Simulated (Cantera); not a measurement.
Cantera with NASA thermochemical tables; ideal gases at 1 bar, condensed phases pure. Values are per mole of reaction as written; species without (g) are pure solids or liquids, kept so even where they would boil at 1 bar.

Task: Between 1650 and 1800 K, where is each reaction favourable under standard conditions?
- C + SiC = SiC2(g)

Result: 
- C + SiC = SiC2(g): ΔG° is 339 kJ at 1650 K and 309 kJ at 1800 K; it stays positive (K < 1). ΔH° is 673 kJ and ΔS° 202 J/K at 1800 K.
